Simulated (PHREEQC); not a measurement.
PHREEQC input (ion-association model, wateq4f.dat):

```
SOLUTION 1
  temp 20
  units mol/kgw
  pH 7 charge
  F 0.671
  Si 0.11
  N(-3) 0.22
END
```

Output (species under 1e-08 mol/kgw left out):

```
Initial solution 1.

-----------------------------Solution composition------------------------------

	Elements           Molality       Moles

	F                 6.710e-01   6.710e-01
	N(-3)             2.200e-01   2.200e-01
	Si                1.100e-01   1.100e-01

----------------------------Description of solution----------------------------

                                       pH  =   2.583      Charge balance
                                       pe  =   4.000
                        Activity of water  =   0.994
                 Ionic strength (mol/kgw)  =   3.333e-01
                       Mass of water (kg)  =   1.000e+00
                 Total alkalinity (eq/kg)  =  -4.510e-01
                       Temperature (°C)  =  20.00
                  Electrical balance (eq)  =   2.597e-12
 Percent error, 100*(Cat-|An|)/(Cat+|An|)  =   0.00
                               Iterations  =  13
                                  Total H  = 1.119035e+02
                                  Total O  = 5.550623e+01

----------------------------Distribution of species----------------------------

                                               Log       Log       Log    mole V
   Species          Molality    Activity  Molality  Activity     Gamma  cm³/mol

   H+              3.349e-03   2.611e-03    -2.475    -2.583    -0.108      0.00
   H2O             5.551e+01   9.942e-01     1.744    -0.003     0.000     18.05
F             6.710e-01
   SiF6-2          1.100e-01   2.762e-02    -0.959    -1.559    -0.600     (0)
   HF              7.216e-03   7.792e-03    -2.142    -2.108     0.033     (0)
   F-              3.259e-03   2.175e-03    -2.487    -2.663    -0.176     (0)
   H2F2            1.751e-04   1.891e-04    -3.757    -3.723     0.033     (0)
   HF2-            9.345e-05   6.236e-05    -4.029    -4.205    -0.176     (0)
N(-3)         2.200e-01
   NH4+            2.200e-01   1.614e-01    -0.658    -0.792    -0.135     (0)
   NH3             2.459e-08   2.459e-08    -7.609    -7.609     0.000     (0)
Si            1.100e-01
   SiF6-2          1.100e-01   2.762e-02    -0.959    -1.559    -0.600     (0)
   H4SiO4          2.100e-06   2.267e-06    -5.678    -5.644     0.033     (0)

------------------------------Saturation indices-------------------------------

  Phase               SI** log IAP   log K(293 K,   1 atm)

  Chalcedony       -2.03     -5.64   -3.61  SiO2
  Cristobalite     -1.98     -5.64   -3.66  SiO2
  H2(g)           -13.17    -16.29   -3.13  H2
  H2O(g)           -1.64     -0.00    1.64  H2O
  NH3(g)           -9.48     -7.61    1.87  NH3
  O2(g)           -58.58    -61.44   -2.85  O2
  Quartz           -1.58     -5.64   -4.06  SiO2
  Silicagel        -2.57     -5.64   -3.07  SiO2
  SiO2(a)          -2.89     -5.64   -2.75  SiO2

**For a gas, SI = log10(fugacity). Fugacity = pressure * phi / 1 atm.
  For ideal gases, phi = 1.
```

No solid was allowed to form. Species that the database lacks are ignored. SiF6-2 is the database's only silicon fluoride. Rows of some solids may be left out of the saturation table. The pe isn't typed and stays at its default of 4, so the indices of metals, sulfur and redox gases mean little.
